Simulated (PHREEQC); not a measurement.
Synthetic water in mg/L, 80 °C, pH 7.52, pe -1.6: Na 6460; K 348; Ca 423; Mg 1120; Cl 10600; S(6) as SO4 4600; Alkalinity as HCO3 55.2; Zn 11; Li 2.42; Si as SiO2 3.86; Sr 125; Ba 2.75; Fe(2) 22.9.

Valence states are taken as typed.

The numbers come from PHREEQC with the ion-association model, phreeqc.dat.

No solid was allowed to form.

Problem. Estimate the ionic strength.

Solution. ionic strength 0.419 mol/kgw.

Problem. In which forms is S present?

Solution. SO4-2 41 %, MgSO4 39 %, NaSO4- 15 %, CaSO4 3.7 %, KSO4- 1.0 %, SrSO4 0.6 % of the S.

Examples of supersaturated solids here: Barite, Siderite. Others may be too. Complexes and solids missing from the database can't appear. Constants without temperature data keep their 25 °C values here.
